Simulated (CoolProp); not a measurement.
The fluid at 298.15 K and 0.0104 MPa is throttled through a valve to 0.00635 MPa with no heat exchange. The same conditions are run with several fluids, on thermodynamics alone (safety and materials aside).

Model: reference Helmholtz-energy equation of state of each fluid (R1233zd(E): Akasaka 2022; neopentane: Lemmon 2006; R1234ze(Z): Akasaka 2019; R404A: Lemmon 2003; ethylene: Smukala 2000), in CoolProp. Blends and air are pseudo-pure fits.

```
fluid       temperature change (K)  final density (kg/m³)
----------  ----------------------  ---------------------
R1233zd(E)                    -0.1                    ___
neopentane                    -0.1                    ___
R1234ze(Z)                     ___                    ___
R404A                         -0.1                    ___
ethylene                       ___                    ___
```

### Question
Complete the blanks.

### Answer

- R1233zd(E), final density (kg/m³): 0.335
- neopentane, final density (kg/m³): 0.185
- R1234ze(Z), temperature change (K): -0.2
- R1234ze(Z), final density (kg/m³): 0.293
- R404A, final density (kg/m³): 0.250
- ethylene, temperature change (K): -0.0
- ethylene, final density (kg/m³): 0.0719
